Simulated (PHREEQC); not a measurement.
Part of a PHREEQC output (ion-association model, phreeqc.dat) (species under 1e-09 mol/kgw left out):

```
Initial solution 1.

-----------------------------Solution composition------------------------------

	Elements           Molality       Moles

	Br                9.100e-03   9.100e-03
	Cl                2.500e-02   2.500e-02
	K                 9.100e-03   9.100e-03
	Mg                6.400e-05   6.400e-05
	S(6)              6.400e-05   6.400e-05

----------------------------Description of solution----------------------------

                                       pH  =   1.664      Charge balance
                                       pe  =   4.000
    Specific Conductance (µS/cm,  25°C)  = 10654
                        Density (g/cm³)  =   0.99828
                               Volume (L)  =   1.00373
                        Activity of water  =   0.999
                 Ionic strength (mol/kgw)  =   3.428e-02
                       Mass of water (kg)  =   1.000e+00
                 Total alkalinity (eq/kg)  =  -2.500e-02
                       Temperature (°C)  =  25.00
                  Electrical balance (eq)  =  -2.948e-17
 Percent error, 100*(Cat-|An|)/(Cat+|An|)  =  -0.00
                               Iterations  =   9
                                  Total H  = 1.110374e+02
                                  Total O  = 5.550647e+01

----------------------------Distribution of species----------------------------

                                               Log       Log       Log    mole V
   Species          Molality    Activity  Molality  Activity     Gamma  cm³/mol

   H+              2.496e-02   2.169e-02    -1.603    -1.664    -0.061      0.00
   H2O             5.551e+01   9.988e-01     1.744    -0.001     0.000     18.07
Br            9.100e-03
   Br-             9.100e-03   7.571e-03    -2.041    -2.121    -0.080     24.70
Cl            2.500e-02
   Cl-             2.500e-02   2.095e-02    -1.602    -1.679    -0.077     18.22
K             9.100e-03
   K+              9.099e-03   7.615e-03    -2.041    -2.118    -0.077      9.14
   KSO4-           8.906e-07   7.561e-07    -6.050    -6.121    -0.071     34.25
Mg            6.400e-05
   Mg+2            6.389e-05   3.382e-05    -4.195    -4.471    -0.276    -21.40
   MgSO4           1.112e-07   1.121e-07    -6.954    -6.951     0.003      5.84
S(6)          6.400e-05
   HSO4-           3.538e-05   2.980e-05    -4.451    -4.526    -0.074     40.42
   SO4-2           2.762e-05   1.413e-05    -4.559    -4.850    -0.291     15.09
   KSO4-           8.906e-07   7.561e-07    -6.050    -6.121    -0.071     34.25
   MgSO4           1.112e-07   1.121e-07    -6.954    -6.951     0.003      5.84

------------------------------Saturation indices-------------------------------

  Phase               SI** log IAP   log K(298 K,   1 atm)

  H2(g)           -11.38    -14.48   -3.10  H2
  H2O(g)           -1.50     -0.00    1.50  H2O
  O2(g)           -60.53    -63.43   -2.89  O2
  Sylvite          -4.70     -3.80    0.90  KCl

**For a gas, SI = log10(fugacity). Fugacity = pressure * phi / 1 atm.
  For ideal gases, phi = 1.
```

### Question
What share of the S does its main species hold, and what mean charge does dissolved S carry?

### Answer
HSO4- holds 55 % of the S; over all its species the charge per S is -1.43.

Precipitation was switched off in this run. Rows of some solids may be left out of the saturation table. The pe isn't typed and stays at its default of 4, so the indices of metals, sulfur and redox gases mean little.
